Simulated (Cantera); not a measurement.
# Counterflow diffusion flame

A counterflow diffusion flame at 0.480 bar, nozzles 20 mm apart: fuel side 100 % C2H4 at 475 K, oxidiser side 28.0 % O2, 72.0 % N2 at 700 K, fuel mass flux 1.2 times the oxidiser's; mixture-averaged transport, no radiation.

Model: GRI-Mech 3.0 (53 species, 325 reactions), integrated in Cantera. GRI-Mech 3.0 was tuned for natural gas; its chemistry of ethylene as a main component is partial and can be far from experiment. GRI-Mech 3.0 has no aromatics or soot, which form on the fuel side of real flames. The maximum strain rate includes the flame's own expansion and is several times the mean.

```tsv
oxidiser flux (kg/m²/s)	max strain (1/s)	mean strain (1/s)	T max (K)	peak x OH	peak x H	peak x NO	peak x CO	peak x C2H2
0.12	284	46.1	2467	0.0195	0.0127	0.000905	0.173	0.122
0.17	388	65.3	2452	0.0190	0.0131	0.000811	0.169	0.122
0.23	511	88.3	2440	0.0186	0.0134	0.000748	0.165	0.121
0.32	690	123	2425	0.0182	0.0138	0.000686	0.161	0.120
0.45	944	173	2415	0.0179	0.0143	0.000631	0.158	0.120
0.63	1290	242	2400	0.0175	0.0146	0.000569	0.154	0.119
0.87	1730	334	2381	0.0170	0.0149	0.000504	0.151	0.118
1.2	2320	461	2361	0.0165	0.0150	0.000437	0.148	0.116
1.7	3200	653	2333	0.0158	0.0151	0.000359	0.145	0.113
```
x: mole fraction; the columns are a selection and need not sum to one.
